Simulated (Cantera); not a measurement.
A freely propagating, adiabatic, planar premixed flame of C₂H₆ : O₂ : N₂ = 1 : 3.68 : 13.9 (molar parts), unburnt at 673 K and 4.93 atm; mixture-averaged transport, grid criteria slope 0.08 and curve 0.16, no radiation.

Detailed kinetics in Cantera: GRI-Mech 3.0 (53 species, 325 reactions). Burning velocities carry a grid error of a few per cent, more on coarse grids.

**Question.** How do the results move with these cheaper or finer settings: unity-Lewis-number transport; multicomponent transport; multicomponent+Soret transport; grid criteria slope 0.5, curve 1; grid criteria slope 0.25, curve 0.5; grid criteria slope 0.03, curve 0.06?

**Answer.** 
```json
[
 {"setting": "as above", "laminar burning velocity": "119 cm/s", "thermal thickness": "0.0736 mm", "peak x(HCN)": "3.83e-6", "peak x(C₂H)": "2.83e-6", "grid points": "149"},
 {"setting": "unity-Lewis-number transport", "laminar burning velocity": "96.1 cm/s", "thermal thickness": "0.0792 mm", "peak x(HCN)": "4.38e-6", "peak x(C₂H)": "2.61e-6", "grid points": "143"},
 {"setting": "multicomponent transport", "laminar burning velocity": "119 cm/s", "thermal thickness": "0.0746 mm", "peak x(HCN)": "3.85e-6", "peak x(C₂H)": "2.85e-6", "grid points": "149"},
 {"setting": "multicomponent+Soret transport", "laminar burning velocity": "118 cm/s", "thermal thickness": "0.0749 mm", "peak x(HCN)": "3.78e-6", "peak x(C₂H)": "2.80e-6", "grid points": "149"},
 {"setting": "grid criteria slope 0.5, curve 1", "laminar burning velocity": "134 cm/s", "thermal thickness": "0.0794 mm", "peak x(HCN)": "4.16e-6", "peak x(C₂H)": "2.92e-6", "grid points": "38"},
 {"setting": "grid criteria slope 0.25, curve 0.5", "laminar burning velocity": "125 cm/s", "thermal thickness": "0.0759 mm", "peak x(HCN)": "3.94e-6", "peak x(C₂H)": "2.87e-6", "grid points": "61"},
 {"setting": "grid criteria slope 0.03, curve 0.06", "laminar burning velocity": "116 cm/s", "thermal thickness": "0.0731 mm", "peak x(HCN)": "3.76e-6", "peak x(C₂H)": "2.78e-6", "grid points": "372"}
]
```
The base run took around 11 core-seconds (rough).
Unity Lewis numbers drop preferential diffusion, which matters most where H2 and H carry the flame; Soret adds thermal diffusion.
